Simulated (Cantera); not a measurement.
Cantera run:

```python
import numpy as np
import cantera as ct

gas_names = """
    F FO FO2 F2 F2O FS2F,fluorodisu H HF HOF HO2 HSO3F H2 H2F2 H2O H2O2 H2S H2SO4 H3F3 H4F4 H5F5 H6F6
    H7F7 O OH O2 O3 S SF SF2 SF3 SF4 SF5 SF6 SH SO SOF2 SO2 SO2F2 SO3 S2 S2F2,thiothiony S2O S8
""".split()
cond_names = """
    H2O(s) H2O(L) H2SO4(L) S(cr1) S(cr2) S(L)
""".split()


def load(file, names, dense=False):
    # The tables refer to 1 bar. Condensed volumes are neglected.
    table = {s.name: s for s in ct.Species.list_from_file(file)}
    out = []
    for n in names:
        d = dict(table[n].input_data)
        d["thermo"] = dict(d["thermo"], **{"reference-pressure": 1e5})
        if dense:
            d["equation-of-state"] = {"model": "constant-volume", "density": "1e6 g/cm^3"}
        out.append(ct.Species.from_dict(d))
    return out


gas = ct.Solution(thermo="ideal-gas", species=load("nasa_gas.yaml", gas_names))
cond = {s.name: ct.Solution(thermo="fixed-stoichiometry", species=[s], name=s.name)
        for s in load("nasa_condensed.yaml", cond_names, dense=True)}
atoms = {
    'SF6': {'S': 1, 'F': 6},
    'SO2': {'S': 1, 'O': 2},
    'H2': {'H': 2},
}
top_T = {}  # K; cautious upper limits of use, not melting points


def equilibrate(T, P, feed):
    n = {}
    for name, mol in feed.items():
        for a, k in atoms[name].items():
            n[a] = n.get(a, 0.0) + k * mol
    gas.TPX = T, P, n
    mass = sum(n.values()) * gas.mean_molecular_weight
    gas.equilibrate("TP")
    valid = [c for c in cond.values() if c.min_temp <= T <= top_T.get(c.name, c.max_temp)]
    mix = ct.Mixture([(gas, mass / gas.mean_molecular_weight)] + [(c, 0.0) for c in valid])
    mix.T, mix.P = T, P
    mix.equilibrate("TP", solver="vcs", rtol=1e-11, max_steps=5000)
    return mix


results = []
feed = {'SF6': 1, 'SO2': 0.024, 'H2': 10}  # mol
P = 133.322  # Pa
for T in [1023, 1173, 1323, 1473, 1623, 1773, 1923, 2073, 2223, 2373, 2523, 2673, 2823]:
    mix = equilibrate(T, P, feed)
    results.append((T, P, feed, dict(zip(mix.species_names, mix.species_moles))))
    x = sorted(zip(gas.X, gas.species_names), reverse=True)
    print(f"T = {T:g} K  P = {P:g} Pa  gas = {mix.phase_moles(0):.4g} mol")
    print("   x: " + "  ".join(f"{s} {v:.3e}" for v, s in x if v > 0.0001))
    print("   condensed (mol): " + ("  ".join(f"{mix.phase(i).name} {mix.phase_moles(i):.4g}"
          for i in range(1, mix.n_phases) if mix.phase_moles(i) > 1e-12) or "none"))
```

Output:

```
T = 1023 K  P = 133.322 Pa  gas = 13.02 mol
   x: HF 4.607e-01  H2 4.587e-01  H2S 7.506e-02  H2O 3.686e-03  S2 1.770e-03
   condensed (mol): none
T = 1173 K  P = 133.322 Pa  gas = 13.16 mol
   x: H2 4.751e-01  HF 4.558e-01  H2S 5.290e-02  S2 1.233e-02  H2O 3.646e-03  SH 2.353e-04
   condensed (mol): none
T = 1323 K  P = 133.322 Pa  gas = 13.33 mol
   x: H2 4.940e-01  HF 4.501e-01  H2S 2.708e-02  S2 2.445e-02  H2O 3.598e-03  SH 8.025e-04
   condensed (mol): none
T = 1473 K  P = 133.322 Pa  gas = 13.43 mol
   x: H2 5.035e-01  HF 4.469e-01  S2 3.050e-02  H2S 1.333e-02  H2O 3.564e-03  SH 1.800e-03  H 2.459e-04  S 1.415e-04
   condensed (mol): none
T = 1623 K  P = 133.322 Pa  gas = 13.48 mol
   x: H2 5.065e-01  HF 4.451e-01  S2 3.247e-02  H2S 6.979e-03  H2O 3.514e-03  SH 3.261e-03  H 1.347e-03  S 7.516e-04
   condensed (mol): none
T = 1773 K  P = 133.322 Pa  gas = 13.54 mol
   x: H2 5.042e-01  HF 4.430e-01  S2 3.177e-02  H 5.532e-03  SH 5.121e-03  H2S 3.893e-03  H2O 3.397e-03  S 2.906e-03  SO 1.386e-04
   condensed (mol): none
T = 1923 K  P = 133.322 Pa  gas = 13.68 mol
   x: H2 4.936e-01  HF 4.385e-01  S2 2.826e-02  H 1.813e-02  S 8.669e-03  SH 7.068e-03  H2O 3.146e-03  H2S 2.225e-03  SO 3.410e-04
   condensed (mol): none
T = 2073 K  P = 133.322 Pa  gas = 13.99 mol
   x: H2 4.674e-01  HF 4.287e-01  H 4.925e-02  S2 2.137e-02  S 2.020e-02  SH 8.354e-03  H2O 2.732e-03  H2S 1.216e-03  SO 6.480e-04
   condensed (mol): none
T = 2223 K  P = 133.322 Pa  gas = 14.61 mol
   x: H2 4.159e-01  HF 4.107e-01  H 1.131e-01  S 3.598e-02  S2 1.230e-02  SH 7.979e-03  H2O 2.217e-03  SO 9.508e-04  H2S 5.762e-04  F 1.038e-04
   condensed (mol): none
T = 2373 K  P = 133.322 Pa  gas = 15.63 mol
   x: HF 3.836e-01  H2 3.329e-01  H 2.207e-01  S 4.836e-02  SH 5.849e-03  S2 4.997e-03  H2O 1.671e-03  SO 1.101e-03  F 3.751e-04  H2S 2.157e-04  OH 1.968e-04
   condensed (mol): none
T = 2523 K  P = 133.322 Pa  gas = 17.08 mol
   x: H 3.622e-01  HF 3.500e-01  H2 2.264e-01  S 5.235e-02  SH 3.374e-03  S2 1.571e-03  F 1.242e-03  H2O 1.050e-03  SO 1.018e-03  O 3.745e-04  OH 3.572e-04
   condensed (mol): none
T = 2673 K  P = 133.322 Pa  gas = 18.72 mol
   x: H 4.976e-01  HF 3.166e-01  H2 1.257e-01  S 5.140e-02  F 3.992e-03  SH 1.673e-03  O 1.051e-03  SO 6.716e-04  S2 4.706e-04  H2O 4.201e-04  OH 4.147e-04
   condensed (mol): none
T = 2823 K  P = 133.322 Pa  gas = 20.1 mol
   x: H 5.897e-01  HF 2.859e-01  H2 5.898e-02  S 4.954e-02  F 1.258e-02  O 1.719e-03  SH 7.799e-04  SO 2.949e-04  OH 2.745e-04  S2 1.537e-04
   condensed (mol): none
```

Method: chemical equilibrium by Gibbs-energy minimisation in Cantera with the NASA 1993 tables (ideal gas, pure condensed phases). Gases not in the tables: S3 to S7.
